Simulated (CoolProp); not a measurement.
The fluid at 293.15 K and 1.78 MPa flows at 0.16 m/s in a round tube of 2 mm bore and 1.5 µm roughness, fully developed (64/Re and Nu = 3.66 if laminar; Colebrook and Gnielinski if turbulent). The same conditions are run with several fluids, on thermodynamics alone (safety and materials aside).

The numbers come from the reference Helmholtz-energy equation of state of each fluid (isopentane: Lemmon 2006; n-octane: Beckmüller 2019; propane: Lemmon 2009) in CoolProp.

```csv
fluid,Reynolds number,Darcy friction factor,pressure drop (Pa/m),heat-transfer coefficient (W/(m² K)),mass flow (kg/h)
isopentane,965,0.0663,264,191,1.13
n-octane,407,0.157,709,232,1.27
propane,1540,0.0414,133,178,0.910
```

Transport values come from each fluid's own correlations; those of isopentane are estimates that may be off by 10 % or more.
